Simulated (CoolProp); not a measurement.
A single-stage vapour-compression cycle with the fluid: evaporating at 309.15 K (dew point), condensing at 378.15 K (bubble point), superheat 0 K, subcooling 8 K, compressor efficiency 0.6, no pressure losses. The same conditions are run with several fluids, on thermodynamics alone (safety and materials aside).

The numbers come from the reference Helmholtz-energy equation of state of each fluid (methanol: de Reuck 1993; acetone: Lemmon 2006; R114: Platzer 1990; R113: Marx 1992; trans-2-butene: Lemmon 2005; cis-2-butene: Lemmon 2005) in CoolProp. The equations of Platzer and Polt are older, rougher fits.

```json
[
 {"fluid": "methanol", "cooling COP": "?", "pressure ratio": "14.0", "discharge temperature (K)": "550.2", "refrigerating effect (kJ/kg)": "977", "volumetric capacity (kJ/m³)": "370"},
 {"fluid": "acetone", "cooling COP": "?", "pressure ratio": "8.73", "discharge temperature (K)": "428.5", "refrigerating effect (kJ/kg)": "384", "volumetric capacity (kJ/m³)": "435"},
 {"fluid": "R114", "cooling COP": "1.65", "pressure ratio": "5.21", "discharge temperature (K)": "378.1", "refrigerating effect (kJ/kg)": "57.9", "volumetric capacity (kJ/m³)": "1270"},
 {"fluid": "R113", "cooling COP": "?", "pressure ratio": "7.22", "discharge temperature (K)": "380.6", "refrigerating effect (kJ/kg)": "89.2", "volumetric capacity (kJ/m³)": "455"},
 {"fluid": "trans-2-butene", "cooling COP": "1.89", "pressure ratio": "5.09", "discharge temperature (K)": "391.3", "refrigerating effect (kJ/kg)": "211", "volumetric capacity (kJ/m³)": "1660"},
 {"fluid": "cis-2-butene", "cooling COP": "1.96", "pressure ratio": "5.21", "discharge temperature (K)": "396.7", "refrigerating effect (kJ/kg)": "229", "volumetric capacity (kJ/m³)": "1640"}
]
```

Some entries are withheld; supply them.


- methanol, cooling COP: 2.30
- acetone, cooling COP: 2.27
- R113, cooling COP: 2.02

The compression ends wet for: R114.
